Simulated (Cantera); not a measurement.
A perfectly stirred reactor is fed with 6.18 % C₂H₆, 19.7 % O₂, 74.2 % N₂, at 3.60 bar; it is adiabatic with a 675 K inlet, and is followed from long to short residence time, starting on the burning branch (τ in s: 0.088, 0.037, 0.016, 0.0067, 0.0029, 0.0012, 0.00052, 0.00022, 9.4e-05, 4e-05).

Cantera simulation using GRI-Mech 3.0 (53 species, 325 reactions); the numbers are that mechanism's predictions, not measurements.

x: mole fraction; the columns are a selection and need not sum to one.

| τ (s) | T (K) | x C₂H₆ | x O₂ | x CH₂ | x C₂H₄ | x H | x CH₄ | x CH₃ |
|---|---|---|---|---|---|---|---|---|
| 0.088 | 2482 | ___ | 0.00204 | 5.94e-8 | 8.01e-8 | 0.00134 | 2.86e-7 | 6.30e-7 |
| 0.037 | 2479 | ___ | 0.00220 | 1.36e-7 | 1.88e-7 | 0.00141 | 6.21e-7 | 1.41e-6 |
| 0.016 | 2474 | ___ | 0.00252 | 2.92e-7 | 4.26e-7 | 0.00153 | 1.21e-6 | 2.91e-6 |
| 0.0067 | 2462 | ___ | 0.00313 | 6.10e-7 | 9.74e-7 | 0.00178 | 2.17e-6 | 5.74e-6 |
| 0.0029 | 2441 | ___ | 0.00411 | 1.16e-6 | 2.08e-6 | 0.00220 | 3.40e-6 | 1.02e-5 |
| 0.0012 | 2409 | ___ | 0.00565 | 2.15e-6 | 4.36e-6 | 0.00293 | 5.13e-6 | 1.79e-5 |
| 0.00052 | 2367 | ___ | 0.00759 | 3.69e-6 | 8.26e-6 | 0.00395 | 7.72e-6 | 3.05e-5 |
| 0.00022 | 2314 | ___ | 0.0101 | 6.39e-6 | 1.52e-5 | 0.00533 | 1.30e-5 | 5.54e-5 |
| 9.4e-5 | 2254 | ___ | 0.0131 | 1.13e-5 | 2.79e-5 | 0.00685 | 2.53e-5 | 0.000108 |
| 4.0e-5 | 2186 | ___ | 0.0175 | 2.14e-5 | 5.72e-5 | 0.00800 | 6.08e-5 | 0.000233 |

Q: Complete the blanks.

A: 
- 0.088, x C₂H₆: 4.30e-8
- 0.037, x C₂H₆: 1.02e-7
- 0.016, x C₂H₆: 2.32e-7
- 0.0067, x C₂H₆: 5.46e-7
- 0.0029, x C₂H₆: 1.23e-6
- 0.0012, x C₂H₆: 2.86e-6
- 0.00052, x C₂H₆: 6.28e-6
- 0.00022, x C₂H₆: 1.40e-5
- 9.4e-5, x C₂H₆: 3.16e-5
- 4.0e-5, x C₂H₆: 7.67e-5
